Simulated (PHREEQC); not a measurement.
Part of a PHREEQC output (ion-association model, phreeqc.dat) (species under 1e-09 mol/kgw left out):

```
Initial solution 1.

-----------------------------Solution composition------------------------------

	Elements           Molality       Moles

	B                 1.600e-02   1.600e-02
	Cl                3.300e-02   3.300e-02
	N(-3)             3.300e-02   3.300e-02
	Na                8.000e-03   8.000e-03

----------------------------Description of solution----------------------------

                                       pH  =   8.561      Charge balance
                                       pe  =   4.000
    Specific Conductance (µS/cm,  25°C)  = 4439
                        Density (g/cm³)  =   0.99825
                               Volume (L)  =   1.00469
                        Activity of water  =   0.998
                 Ionic strength (mol/kgw)  =   3.622e-02
                       Mass of water (kg)  =   1.000e+00
                 Total alkalinity (eq/kg)  =   8.000e-03
                       Temperature (°C)  =  25.00
                  Electrical balance (eq)  =  -1.721e-16
 Percent error, 100*(Cat-|An|)/(Cat+|An|)  =  -0.00
                               Iterations  =   8
                                  Total H  = 1.111844e+02
                                  Total O  = 5.555422e+01

----------------------------Distribution of species----------------------------

                                               Log       Log       Log    mole V
   Species          Molality    Activity  Molality  Activity     Gamma  cm³/mol

   OH-             4.416e-06   3.676e-06    -5.355    -5.435    -0.080     -3.92
   H+              3.172e-09   2.749e-09    -8.499    -8.561    -0.062      0.00
   H2O             5.551e+01   9.985e-01     1.744    -0.001     0.000     18.07
B             1.600e-02
   H3BO3           1.279e-02   1.289e-02    -1.893    -1.890     0.004     39.23
   H2BO3-          3.215e-03   2.698e-03    -2.493    -2.569    -0.076     (0)
Cl            3.300e-02
   Cl-             3.300e-02   2.754e-02    -1.481    -1.560    -0.078     18.22
N(-3)         3.300e-02
   NH4+            2.822e-02   2.326e-02    -1.549    -1.633    -0.084     18.09
   NH3             4.781e-03   4.821e-03    -2.320    -2.317     0.004     24.42
Na            8.000e-03
   Na+             8.000e-03   6.741e-03    -2.097    -2.171    -0.074     -1.26

------------------------------Saturation indices-------------------------------

  Phase               SI** log IAP   log K(298 K,   1 atm)

  H2(g)           -25.17    -28.27   -3.10  H2
  H2O(g)           -1.50     -0.00    1.50  H2O
  Halite           -5.30     -3.73    1.57  NaCl
  NH3(g)           -4.11     -2.32    1.80  NH3
  O2(g)           -32.95    -35.84   -2.89  O2

**For a gas, SI = log10(fugacity). Fugacity = pressure * phi / 1 atm.
  For ideal gases, phi = 1.
```

Question: What share of the B does its main species hold, and what mean charge does dissolved B carry?

Answer: H3BO3 holds 80 % of the B; over all its species the charge per B is -0.20.

Precipitation was switched off in this run. Rows of some solids may be left out of the saturation table. The pe isn't typed and stays at its default of 4, so the indices of metals, sulfur and redox gases mean little. The printed conductance leaves out ions that have no diffusion coefficient in the database.
